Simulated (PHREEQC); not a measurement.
PHREEQC input (ion-association model, wateq4f.dat):

```
SOLUTION_SPECIES
  PO4-3 + 3H+ = H3PO4  # constants of phreeqc.dat
    -log_k 21.721
    -delta_h -10.1 kJ
SOLUTION 1
  temp 20
  units mol/kgw
  pH 7 charge
  F 0.0067
  N(-3) 0.0016
  P 0.00069
END
```

Output (species under 1e-08 mol/kgw left out):

```
Initial solution 1.

-----------------------------Solution composition------------------------------

	Elements           Molality       Moles

	F                 6.700e-03   6.700e-03
	N(-3)             1.600e-03   1.600e-03
	P                 6.900e-04   6.900e-04

----------------------------Description of solution----------------------------

                                       pH  =   2.873      Charge balance
                                       pe  =   4.000
                        Activity of water  =   1.000
                 Ionic strength (mol/kgw)  =   3.014e-03
                       Mass of water (kg)  =   1.000e+00
                 Total alkalinity (eq/kg)  =  -5.790e-03
                       Temperature (°C)  =  20.00
                  Electrical balance (eq)  =  -5.576e-16
 Percent error, 100*(Cat-|An|)/(Cat+|An|)  =  -0.00
                               Iterations  =   8
                                  Total H  = 1.110260e+02
                                  Total O  = 5.550898e+01

----------------------------Distribution of species----------------------------

                                               Log       Log       Log    mole V
   Species          Molality    Activity  Molality  Activity     Gamma  cm³/mol

   H+              1.414e-03   1.338e-03    -2.849    -2.873    -0.024      0.00
   H2O             5.551e+01   9.998e-01     1.744    -0.000     0.000     18.05
F             6.700e-03
   HF              4.130e-03   4.133e-03    -2.384    -2.384     0.000     (0)
   F-              2.390e-03   2.251e-03    -2.622    -2.648    -0.026     (0)
   H2F2            5.317e-05   5.320e-05    -4.274    -4.274     0.000     (0)
   HF2-            3.636e-05   3.423e-05    -4.439    -4.466    -0.026     (0)
N(-3)         1.600e-03
   NH4+            1.600e-03   1.507e-03    -2.796    -2.822    -0.026     (0)
P             6.900e-04
   H2PO4-          5.873e-04   5.540e-04    -3.231    -3.256    -0.025     (0)
   H3PO4           1.027e-04   1.028e-04    -3.988    -3.988     0.000     (0)
   HPO4-2          3.158e-08   2.498e-08    -7.501    -7.602    -0.102     (0)

------------------------------Saturation indices-------------------------------

  Phase               SI** log IAP   log K(293 K,   1 atm)

  H2(g)           -13.75    -16.87   -3.13  H2
  H2O(g)           -1.64     -0.00    1.64  H2O
  NH3(g)          -11.22     -9.35    1.87  NH3
  O2(g)           -57.42    -60.27   -2.85  O2

**For a gas, SI = log10(fugacity). Fugacity = pressure * phi / 1 atm.
  For ideal gases, phi = 1.
```

No solid was allowed to form. Species that the database lacks are ignored. H3PO4, which wateq4f.dat lacks, is added to it with the constant of phreeqc.dat. Rows of some solids may be left out of the saturation table. The pe isn't typed and stays at its default of 4, so the indices of metals, sulfur and redox gases mean little.
